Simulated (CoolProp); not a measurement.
A single-stage vapour-compression cycle with the fluid: evaporating at 281.15 K (dew point), condensing at 315.15 K (bubble point), superheat 10 K, subcooling 8 K, compressor efficiency 0.8, no pressure losses. The same conditions are run with several fluids, on thermodynamics alone (safety and materials aside).

Computed with CoolProp (reference Helmholtz-energy equation of state of each fluid (R1123: Akasaka 2020; n-perfluorohexane: Gao 2022; cyclopentane: Gedanitz 2015; R245ca: Zhou 2016; c-C4F8 (RC318): Platzer 1990; R21: Platzer 1990)). The equations of Platzer and Polt are older, rougher fits.

```json
[
 {"fluid": "R1123", "cooling COP": "5.18", "pressure ratio": "2.32", "discharge temperature (K)": "337.6", "refrigerating effect (kJ/kg)": "131", "volumetric capacity (kJ/m³)": "7460"},
 {"fluid": "n-perfluorohexane", "cooling COP": "5.93", "pressure ratio": "4.46", "discharge temperature (K)": "315.2", "refrigerating effect (kJ/kg)": "78.3", "volumetric capacity (kJ/m³)": "146"},
 {"fluid": "cyclopentane", "cooling COP": "6.27", "pressure ratio": "3.84", "discharge temperature (K)": "340.5", "refrigerating effect (kJ/kg)": "383", "volumetric capacity (kJ/m³)": "232"},
 {"fluid": "R245ca", "cooling COP": "6.18", "pressure ratio": "3.75", "discharge temperature (K)": "326.9", "refrigerating effect (kJ/kg)": "187", "volumetric capacity (kJ/m³)": "522"},
 {"fluid": "c-C4F8 (RC318)", "cooling COP": "5.87", "pressure ratio": "2.98", "discharge temperature (K)": "315.9", "refrigerating effect (kJ/kg)": "90.5", "volumetric capacity (kJ/m³)": "1390"},
 {"fluid": "R21", "cooling COP": "6.14", "pressure ratio": "3.20", "discharge temperature (K)": "352.9", "refrigerating effect (kJ/kg)": "219", "volumetric capacity (kJ/m³)": "940"}
]
```

The compression ends wet for: n-perfluorohexane.
